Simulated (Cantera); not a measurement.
A perfectly stirred reactor is fed with 10.6 % C2H4, 18.7 % O2, 70.6 % N2, at 0.987 atm; it is adiabatic with a 750 K inlet, and is followed from long to short residence time, starting on the burning branch (τ in s: 0.24, 0.06, 0.015, 0.0038, 0.00096, 0.00024, 6.1e-05, 1.5e-05, 3.9e-06).

Model: GRI-Mech 3.0 (53 species, 325 reactions), integrated in Cantera. GRI-Mech 3.0 was tuned for natural gas; its chemistry of ethylene as a main component is partial and can be far from experiment.

Task: Predict: blow-out, bracketed by the residence times tried; x(C2H4) at τ = 0.240 s; x(O2) at τ = 0.240 s; x(HCN) at τ = 0.240 s; x(NO) at τ = 0.240 s; x(H) at τ = 0.240 s; x(C2H4) at τ = 0.960 ms; x(O2) at τ = 0.960 ms; x(HCN) at τ = 0.960 ms; x(NO) at τ = 0.960 ms; x(H) at τ = 0.960 ms.

Result: 
```json
{
 "blow_out_bracketed_by_the_residence_times_tried": "burning at 61.0 µs, out at 15.0 µs",
 "x(C2H4) at τ = 0.240 s": "4.90e-7",
 "x(O2) at τ = 0.240 s": "3.12e-5",
 "x(HCN) at τ = 0.240 s": "2.70e-6",
 "x(NO) at τ = 0.240 s": "0.000261",
 "x(H) at τ = 0.240 s": "0.00454",
 "x(C2H4) at τ = 0.960 ms": "6.06e-5",
 "x(O2) at τ = 0.960 ms": "0.000945",
 "x(HCN) at τ = 0.960 ms": "0.000192",
 "x(NO) at τ = 0.960 ms": "0.000458",
 "x(H) at τ = 0.960 ms": "0.0106"
}
```
